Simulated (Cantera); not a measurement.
A perfectly stirred reactor is fed with C₂H₆ : O₂ : N₂ = 0.0057 : 0.0057 : 1 (molar parts), equivalence ratio 3.5, at 350000 Pa; it is held at 1225 K, and followed from long to short residence time.

Cantera simulation using GRI-Mech 3.0 (53 species, 325 reactions); the numbers are that mechanism's predictions, not measurements.

Task: What does this change do: pressure from 350000 Pa to 100000 Pa?

Result: 
| quantity | before | after |
|---|---|---|
| x(C₂H₆) at τ = 0.680 s | 9.03e-5 | 9.09e-5 |
| x(O₂) at τ = 0.680 s | 0.000331 | 0.000491 |
| x(HCN) at τ = 0.680 s | 9.33e-9 | 5.25e-8 |
| x(C₂H) at τ = 0.680 s | 2.66e-11 | 1.33e-10 |
| x(CO₂) at τ = 0.680 s | 0.000602 | 0.000467 |
| x(C₂H₆) at τ = 41.0 ms | 0.000419 | 0.000530 |
| x(O₂) at τ = 41.0 ms | 0.00128 | 0.00191 |
| x(HCN) at τ = 41.0 ms | 8.30e-9 | 2.46e-8 |
| x(C₂H) at τ = 41.0 ms | 9.32e-11 | 3.39e-10 |
| x(CO₂) at τ = 41.0 ms | 0.000320 | 0.000233 |

Task: What does this change do: pressure from 350000 Pa to 1400000 Pa?

Result: 
```
quantity                  before     after
----------------------  --------  --------
x(C₂H₆) at τ = 0.680 s   9.03e-5   9.09e-5
x(O₂) at τ = 0.680 s    0.000331  0.000157
x(HCN) at τ = 0.680 s    9.33e-9   1.70e-9
x(C₂H) at τ = 0.680 s   2.66e-11  5.13e-12
x(CO₂) at τ = 0.680 s   0.000602   0.00107
x(C₂H₆) at τ = 41.0 ms  0.000419  0.000355
x(O₂) at τ = 41.0 ms     0.00128  0.000659
x(HCN) at τ = 41.0 ms    8.30e-9   2.14e-9
x(C₂H) at τ = 41.0 ms   9.32e-11  2.18e-11
x(CO₂) at τ = 41.0 ms   0.000320  0.000618
```
The pressure lies above the range GRI-Mech 3.0 was tuned for (to about 10 atm).

Task: What does this change do: temperature 1225 to 1373 K?

Result: 
```json
[
 {"quantity": "x(C₂H₆) at τ = 0.680 s", "before": "9.03e-5", "after": "2.95e-5"},
 {"quantity": "x(O₂) at τ = 0.680 s", "before": "0.000331", "after": "0.000240"},
 {"quantity": "x(HCN) at τ = 0.680 s", "before": "9.33e-9", "after": "1.12e-7"},
 {"quantity": "x(C₂H) at τ = 0.680 s", "before": "2.66e-11", "after": "3.42e-10"},
 {"quantity": "x(CO₂) at τ = 0.680 s", "before": "0.000602", "after": "0.000739"},
 {"quantity": "x(C₂H₆) at τ = 41.0 ms", "before": "0.000419", "after": "0.000125"},
 {"quantity": "x(O₂) at τ = 41.0 ms", "before": "0.00128", "after": "0.000760"},
 {"quantity": "x(HCN) at τ = 41.0 ms", "before": "8.30e-9", "after": "1.97e-7"},
 {"quantity": "x(C₂H) at τ = 41.0 ms", "before": "9.32e-11", "after": "1.38e-9"},
 {"quantity": "x(CO₂) at τ = 41.0 ms", "before": "0.000320", "after": "0.000449"}
]
```
